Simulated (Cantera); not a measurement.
Standard-state values (1 bar) from the NASA 1993 polynomials, evaluated with Cantera. Values are per mole of reaction as written; species without (g) are pure solids or liquids, kept so even where they would boil at 1 bar. TiO: taken at fixed stoichiometry.

Ti₃O₅ + H₂O₂(g) = 3 TiO₂ + H₂O(g), with ΔH° = -480.6 kJ and ΔS° = -24.1 J/K at 300 K.

Task: How far is the shortcut ΔG° ≈ ΔH°(300 K) − T·ΔS°(300 K) from the full temperature-dependent value at 2325, 2375, 2425, 2475, 2525, 2575, 2625, 2675, 2725, 2775 K?

Result: 
| T (K) | shortcut (kJ) | full (kJ) | difference (kJ) | difference in log10 K | condensed phases |
|---|---|---|---|---|---|
| 2325 | -424.5 | -351.0 | -73.5 | 1.65 | Ti₃O₅(l), TiO₂(l) |
| 2375 | -423.3 | -347.9 | -75.4 | 1.66 | Ti₃O₅(l), TiO₂(l) |
| 2425 | -422.1 | -344.9 | -77.2 | 1.66 | Ti₃O₅(l), TiO₂(l) |
| 2475 | -420.9 | -341.8 | -79.1 | 1.67 | Ti₃O₅(l), TiO₂(l) |
| 2525 | -419.7 | -338.8 | -80.9 | 1.67 | Ti₃O₅(l), TiO₂(l) |
| 2575 | -418.5 | -335.8 | -82.7 | 1.68 | Ti₃O₅(l), TiO₂(l) |
| 2625 | -417.3 | -332.7 | -84.5 | 1.68 | Ti₃O₅(l), TiO₂(l) |
| 2675 | -416.1 | -329.7 | -86.3 | 1.69 | Ti₃O₅(l), TiO₂(l) |
| 2725 | -414.9 | -326.8 | -88.1 | 1.69 | Ti₃O₅(l), TiO₂(l) |
| 2775 | -413.7 | -323.8 | -89.9 | 1.69 | Ti₃O₅(l), TiO₂(l) |
The shortcut ignores heat capacities and the phase changes listed.
